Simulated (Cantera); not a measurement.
**Gas activation for diamond growth**

An isothermal, constant-pressure homogeneous reactor starts with CH4 : H2 : CO2 : N2 = 0.0024 : 1 : 0.0038 : 0.069 (molar parts), at 2600 K and 4400 Pa.

Detailed kinetics in Cantera: GRI-Mech 3.0 (53 species, 325 reactions). Radical loss at walls, strong at low pressure, is not modelled.

```tsv
t (s)	x CH4	x H2	x CO2	x C2H4	x H2O2
1.00e-5	0.00220	0.930	0.00353	7.58e-10	<1e-12
3.51e-5	0.00218	0.929	0.00353	7.53e-9	<1e-12
0.000123	0.00212	0.928	0.00343	6.01e-8	<1e-12
0.000433	0.00193	0.922	0.00248	4.32e-7	<1e-12
0.00152	0.00135	0.906	7.01e-5	1.55e-6	<1e-12
0.00534	0.000255	0.885	2.04e-6	3.07e-7	<1e-12
0.0187	3.61e-5	0.858	1.90e-6	4.69e-8	<1e-12
0.0658	1.04e-6	0.810	1.31e-6	6.34e-10	<1e-12
0.231	3.09e-10	0.774	1.19e-6	<1e-12	<1e-12
0.811	9.80e-12	0.773	1.19e-6	<1e-12	<1e-12
2.85	9.76e-12	0.773	1.19e-6	<1e-12	<1e-12
10.0	9.76e-12	0.773	1.19e-6	<1e-12	<1e-12
```
x: mole fraction; the columns are a selection and need not sum to one.

Equilibrium at this temperature and pressure: CH4 1.01e-11, H2 0.773, CO2 1.19e-6, C2H4 <1e-12, H2O2 <1e-12 (gas phase only).
